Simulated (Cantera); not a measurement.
Input: 1 mol C2H6, 0.046 mol O2, 2.6 mol N2, equilibrated at 29.0 bar.

These are equilibrium values from Cantera (NASA tables, ideal gas, pure condensed phases), not measurements of a reactor. Candidate condensed phases: C, C6H6, C7H8, C8H18, H2O; 169 gas species. Ions and electrons are included (thermal ionisation). Equilibrium is a limit: real reactors are often held back by kinetics, nucleation or transport.

Task: Which condensed phases are stable at each of these points (T (K)): 2000, 2500, 3000, 3500, 4000, 4500, 5000?

Result: 
```
T (K)  condensed phases  C condensed (%)
-----  ----------------  ---------------
2000        C(graphite)             92.1
2500        C(graphite)             81.3
3000        C(graphite)             49.7
3500           gas only              0.0
4000           gas only              0.0
4500           gas only              0.0
5000           gas only              0.0
```

From 2000 K to 3000 K the condensed part is C(graphite). From 3500 K to 5000 K nothing is condensed.
